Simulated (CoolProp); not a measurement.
A single-stage vapour-compression cycle with the fluid: evaporating at 302.15 K (dew point), condensing at 361.15 K (bubble point), superheat 2 K, subcooling 8 K, compressor efficiency 0.75, no pressure losses. The same conditions are run with several fluids, on thermodynamics alone (safety and materials aside).

The numbers come from the reference Helmholtz-energy equation of state of each fluid (1-butene: Lemmon 2005; R152A: Outcalt 1996; the fluoroketone C6F12O (FK-5-1-12): McLinden 2015; R124: de Vries 1995; R1234ze(Z): Akasaka 2019; CF3OCH3 (HFE-143m): Akasaka 2012) in CoolProp.

Task: Rank 1-butene, R152A, the fluoroketone C6F12O (FK-5-1-12), R124, R1234ze(Z), CF3OCH3 (HFE-143m) by cooling COP, highest first.

Result: R1234ze(Z) (3.02), 1-butene (2.95), R152A (2.80), R124 (2.69), CF3OCH3 (HFE-143m) (2.50), the fluoroketone C6F12O (FK-5-1-12) (2.23)

```
fluid                                pressure ratio  discharge temperature (K)  refrigerating effect (kJ/kg)  volumetric capacity (kJ/m³)
-----------------------------------  --------------  -------------------------  ----------------------------  ---------------------------
1-butene                                       4.21                      368.1                           232                         1900
R152A                                          4.12                      385.3                           176                         3600
the fluoroketone C6F12O (FK-5-1-12)            6.91                      361.1                          37.9                          234
R124                                           4.32                      366.2                          83.4                         2200
R1234ze(Z)                                     5.09                      370.3                           135                         1350
CF3OCH3 (HFE-143m)                             4.05                      370.8                          93.8                         2860
```

The compression ends wet for: the fluoroketone C6F12O (FK-5-1-12).
